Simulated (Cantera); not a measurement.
Input (Python, Cantera):

```python
import numpy as np
import cantera as ct

gas = ct.Solution("gri30.yaml")
gas.TPX = 1248, 410000, {'CH4': 1, 'H2O': 1.2}
reactor = ct.IdealGasConstPressureReactor(gas, energy="off", clone=False)
net = ct.ReactorNet([reactor])
net.rtol, net.atol = 1e-08, 1e-18
show = ['CH4', 'H2O', 'H2O2', 'CH2CO', 'HO2']
times = np.geomspace(0.0002, 200, 11)

steps = ct.SolutionArray(gas, extra=["t"])
rows = []
print(f"{'t/s':>10s}{'T/K':>9s}{'P/Pa':>11s}" + "".join(f"{s:>11s}" for s in show))
for t in times:
    while net.time < t:
        t_next = net.step()
        steps.append(gas.state, t=t_next)
    rows.append([np.interp(t, steps.t, y) for y in (steps.T, steps.P, *steps(*show).X.T)])
    print(f"{t:10.3e}{rows[-1][0]:9.1f}{rows[-1][1]:11.4g}" + "".join(f"{x:11.3e}" for x in rows[-1][2:]))
rate = np.gradient(steps.T, steps.t)
print("integrator steps:", len(steps.t))
if steps.T.max() > steps.T[0] + 200:
    print(f"time of steepest temperature rise: {steps.t[rate.argmax()]:.4e} s")
gas.TPX = 1248, 410000, {'CH4': 1, 'H2O': 1.2}
gas.equilibrate("TP")
print(f"equilibrium (TP): T = {gas.T:.1f} K  " + "  ".join(f"{s} {gas[s].X[0]:.3e}" for s in show))
```

It prints:

```
       t/s      T/K       P/Pa        CH4        H2O       H2O2      CH2CO        HO2
 2.000e-04   1248.0    4.1e+05  4.545e-01  5.455e-01  2.234e-17  2.184e-23  1.838e-21
 7.962e-04   1248.0    4.1e+05  4.545e-01  5.455e-01  2.201e-16  7.284e-20  7.152e-20
 3.170e-03   1248.0    4.1e+05  4.545e-01  5.455e-01  3.599e-16  3.648e-17  1.545e-19
 1.262e-02   1248.0    4.1e+05  4.545e-01  5.455e-01  3.820e-16  4.750e-15  1.683e-19
 5.024e-02   1248.0    4.1e+05  4.544e-01  5.455e-01  4.639e-16  6.471e-13  2.225e-19
 2.000e-01   1248.0    4.1e+05  4.539e-01  5.454e-01  7.113e-16  1.371e-10  4.104e-19
 7.962e-01   1248.0    4.1e+05  4.518e-01  5.450e-01  9.767e-16  2.139e-08  6.567e-19
 3.170e+00   1248.0    4.1e+05  4.428e-01  5.422e-01  9.464e-16  6.869e-07  6.757e-19
 1.262e+01   1248.0    4.1e+05  4.106e-01  5.320e-01  9.740e-16  2.935e-06  6.931e-19
 5.024e+01   1248.0    4.1e+05  3.457e-01  5.110e-01  2.676e-15  4.403e-06  2.821e-18
 2.000e+02   1248.0    4.1e+05  3.459e-01  4.863e-01  2.365e-15  2.622e-06  2.619e-18
integrator steps: 1337
equilibrium (TP): T = 1248.0 K  CH4 5.242e-03  H2O 4.435e-02  H2O2 3.330e-18  CH2CO 2.761e-09  HO2 2.241e-21
```

Model: GRI-Mech 3.0 (53 species, 325 reactions), integrated in Cantera.
